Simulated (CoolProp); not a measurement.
The fluid at 220.29 K and 0.147 MPa flows at 0.064 m/s in a round tube of 25 mm bore and 15 µm roughness, fully developed (64/Re and Nu = 3.66 if laminar; Colebrook and Gnielinski if turbulent). The same conditions are run with several fluids, on thermodynamics alone (safety and materials aside).

Computed with CoolProp (reference Helmholtz-energy equation of state of each fluid (R1234ze(E): Thol 2016; R245fa: Akasaka 2015; R1234yf: Lemmon 2022; R143a: Lemmon and Jacobsen 2000; propylene: Lemmon 2013)).

```csv
fluid,Reynolds number,Darcy friction factor,pressure drop (Pa/m),heat-transfer coefficient (W/(m² K)),mass flow (kg/h)
R1234ze(E),4030,0.0404,4.58,128,156
R245fa,2060,0.0310,3.90,17.2,173
R1234yf,5210,0.0376,4.09,136,150
R143a,8210,0.0334,3.23,197,134
propylene,4750,0.0386,1.95,165,69.7
```

Transport values come from each fluid's own correlations; those of R1234ze(E), R245fa, R1234yf, R143a, propylene are estimates that may be off by 10 % or more.
